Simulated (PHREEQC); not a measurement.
**Brackish or sea water: an equilibrium model**

A made-up water analysis in mg/kgw, 25 °C, pH 6.79: Na 6130; K 12.8; Ca 66.8; Mg 635; Cl 20600; S(6) as SO4 1650; Alkalinity as HCO3 0.00118; Sr 294; Ba 2.75; Li 0.972.

Valence states are taken as typed.

Computed with PHREEQC (Pitzer model, pitzer.dat).

No solid was allowed to form.

**Question.** Predict the activity of water, specific conductance.

**Answer.** activity of water 0.985; specific conductance 43800 µS/cm.

**Question.** In which forms is C present?

**Answer.** HCO3- 81 %, CO2 18 % of the C.

Saturation is exceeded, for instance for Barite, Celestite; the values hold only as long as no solid forms. Species that the database lacks are ignored.
